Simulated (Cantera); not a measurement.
Mixture: 5.56 % C₂H₄, 13.9 % O₂, 80.6 % N₂, equivalence ratio 1.2, at 4.74 atm, adiabatic and at constant pressure. Ignition delay is the time to a rise of 400 K.

Model: GRI-Mech 3.0 (53 species, 325 reactions), integrated in Cantera. GRI-Mech 3.0 was tuned for natural gas; its chemistry of ethylene as a main component is partial and can be far from experiment.

Q: Predict: delay at 1250 K; delay at 1450 K; delay at 1650 K; delay at 1850 K; apparent activation energy between 1750 and 1950 K.

A: 
```
Quantity                                                Value
--------------------------------------------------  ---------
delay at 1250 K                                      0.260 ms
delay at 1450 K                                       14.4 µs
delay at 1650 K                                       5.54 µs
delay at 1850 K                                       3.05 µs
apparent activation energy between 1750 and 1950 K  73 kJ/mol
```
